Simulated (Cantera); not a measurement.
**Adiabatic ignition**

An adiabatic, constant-volume homogeneous reactor starts with C2H4 : O2 : N2 = 1 : 7.14 : 26.9 (molar parts), at 1073 K and 3750 Torr.

Model: GRI-Mech 3.0 (53 species, 325 reactions), integrated in Cantera. GRI-Mech 3.0 was tuned for natural gas; its chemistry of ethylene as a main component is partial and can be far from experiment.

```json
[
 {"t (s)": "6.00e-6", "T (K)": "1073", "P (bar)": "5.00", "x C2H4": "0.0285", "x O2": "0.204", "x H2O2": "<1e-12", "x C2H2": "4.74e-11", "x HO2": "<1e-12", "x NO": "<1e-12", "x C2H": "<1e-12"},
 {"t (s)": "1.41e-5", "T (K)": "1073", "P (bar)": "5.00", "x C2H4": "0.0285", "x O2": "0.204", "x H2O2": "<1e-12", "x C2H2": "1.11e-10", "x HO2": "<1e-12", "x NO": "<1e-12", "x C2H": "<1e-12"},
 {"t (s)": "3.31e-5", "T (K)": "1073", "P (bar)": "5.00", "x C2H4": "0.0285", "x O2": "0.204", "x H2O2": "<1e-12", "x C2H2": "2.62e-10", "x HO2": "<1e-12", "x NO": "<1e-12", "x C2H": "<1e-12"},
 {"t (s)": "7.79e-5", "T (K)": "1073", "P (bar)": "5.00", "x C2H4": "0.0285", "x O2": "0.204", "x H2O2": "<1e-12", "x C2H2": "6.15e-10", "x HO2": "<1e-12", "x NO": "<1e-12", "x C2H": "<1e-12"},
 {"t (s)": "0.000183", "T (K)": "1073", "P (bar)": "5.00", "x C2H4": "0.0285", "x O2": "0.204", "x H2O2": "<1e-12", "x C2H2": "1.45e-9", "x HO2": "1.67e-12", "x NO": "<1e-12", "x C2H": "<1e-12"},
 {"t (s)": "0.000430", "T (K)": "1073", "P (bar)": "5.00", "x C2H4": "0.0285", "x O2": "0.204", "x H2O2": "<1e-12", "x C2H2": "3.40e-9", "x HO2": "5.64e-12", "x NO": "<1e-12", "x C2H": "<1e-12"},
 {"t (s)": "0.00101", "T (K)": "1073", "P (bar)": "5.00", "x C2H4": "0.0285", "x O2": "0.204", "x H2O2": "<1e-12", "x C2H2": "7.98e-9", "x HO2": "2.09e-11", "x NO": "<1e-12", "x C2H": "<1e-12"},
 {"t (s)": "0.00237", "T (K)": "1073", "P (bar)": "5.00", "x C2H4": "0.0285", "x O2": "0.204", "x H2O2": "<1e-12", "x C2H2": "1.88e-8", "x HO2": "8.81e-11", "x NO": "<1e-12", "x C2H": "<1e-12"},
 {"t (s)": "0.00558", "T (K)": "1073", "P (bar)": "5.00", "x C2H4": "0.0285", "x O2": "0.204", "x H2O2": "<1e-12", "x C2H2": "4.41e-8", "x HO2": "5.54e-10", "x NO": "<1e-12", "x C2H": "<1e-12"},
 {"t (s)": "0.0131", "T (K)": "1073", "P (bar)": "5.00", "x C2H4": "0.0285", "x O2": "0.204", "x H2O2": "9.58e-12", "x C2H2": "1.04e-7", "x HO2": "1.65e-8", "x NO": "<1e-12", "x C2H": "<1e-12"},
 {"t (s)": "0.0308", "T (K)": "2324", "P (bar)": "10.8", "x C2H4": "<1e-12", "x O2": "0.115", "x H2O2": "2.90e-7", "x C2H2": "<1e-12", "x HO2": "7.51e-6", "x NO": "0.00471", "x C2H": "<1e-12"},
 {"t (s)": "0.0724", "T (K)": "2308", "P (bar)": "10.8", "x C2H4": "<1e-12", "x O2": "0.112", "x H2O2": "2.75e-7", "x C2H2": "<1e-12", "x HO2": "7.01e-6", "x NO": "0.0107", "x C2H": "<1e-12"},
 {"t (s)": "0.170", "T (K)": "2306", "P (bar)": "10.8", "x C2H4": "<1e-12", "x O2": "0.112", "x H2O2": "2.73e-7", "x C2H2": "<1e-12", "x HO2": "6.96e-6", "x NO": "0.0114", "x C2H": "<1e-12"},
 {"t (s)": "0.400", "T (K)": "2306", "P (bar)": "10.8", "x C2H4": "<1e-12", "x O2": "0.112", "x H2O2": "2.73e-7", "x C2H2": "<1e-12", "x HO2": "6.96e-6", "x NO": "0.0114", "x C2H": "<1e-12"}
]
```
x: mole fraction; the columns are a selection and need not sum to one.

The time of steepest temperature rise comes out as 21.0 ms, the temperature at 0.400 s is 2306 K and the equilibrium temperature comes out as 2306 K. The x(C2H4) at 0.400 s is <1e-12 (gas-phase equilibrium <1e-12) and the x(O2) at 0.400 s comes out as 0.112 (gas-phase equilibrium 0.112). The x(H2O2) at 0.400 s is 2.73e-7 (gas-phase equilibrium 2.73e-7).
